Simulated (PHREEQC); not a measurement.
## Silver or lead bath: speciation

Make-up at 25 °C: 2.8 mmol/kgw Pb(NO3)2 and 0.17 mmol/kgw Zn(NO3)2. Closed to the air; pH follows from the charge balance.

All values are PHREEQC results (ion-association model, wateq4f.dat), not measurements.

Problem. Give the saturation index SI = log(IAP/K) of Zn(OH)2-e (Zn(OH)2), Pb(OH)2 (Pb(OH)2), Zn(OH)2-a (Zn(OH)2), Litharge (PbO), Zincite(c) (ZnO), before anything precipitates. Which could form?

Solution. Zn(OH)2-e -5.02; Pb(OH)2 -0.48; Zn(OH)2-a -5.97; Litharge -5.05; Zincite(c) -4.66. All of them are undersaturated. (pH 5.21.)

A positive SI says that a solid can form, not how fast.
